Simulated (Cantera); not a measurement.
An isothermal, constant-pressure homogeneous reactor starts with C2H6 : O2 : N2 = 0.0087 : 0.021 : 1 (molar parts), equivalence ratio 1.4, at 1048 K and 1000000 Pa. Integrator tolerance rtol = 1e-08.

Computed with Cantera and GRI-Mech 3.0 (53 species, 325 reactions). The temperature is held fixed by assumption; the heat of reaction is taken as removed at once.

Problem. What does this change do: C2H6 0.0087 to 0.049 parts?

Solution. 
```
quantity                                             before                                      after
-----------------  ----------------------------------------  -----------------------------------------
x(C2H6) at 20.0 s    8.74e-6 (gas-phase equilibrium <1e-12)    0.00466 (gas-phase equilibrium 2.04e-5)
x(O2) at 20.0 s      2.12e-8 (gas-phase equilibrium <1e-12)      <1e-12 (gas-phase equilibrium <1e-12)
x(NO) at 20.0 s     1.73e-11 (gas-phase equilibrium <1e-12)    3.11e-12 (gas-phase equilibrium <1e-12)
x(H2O) at 20.0 s      0.0212 (gas-phase equilibrium 0.0137)     0.0285 (gas-phase equilibrium 2.44e-5)
x(HCN) at 20.0 s   5.48e-11 (gas-phase equilibrium 1.89e-8)  5.02e-12 (gas-phase equilibrium 0.000255)
x(NO2) at 20.0 s      <1e-12 (gas-phase equilibrium <1e-12)      <1e-12 (gas-phase equilibrium <1e-12)
```
GRI-Mech 3.0 stops at C3 and has no aromatics, soot or wall deposition, so with more carbon than oxygen in the feed, carbon stays in small species such as C2H2 where larger ones or solid carbon would form.
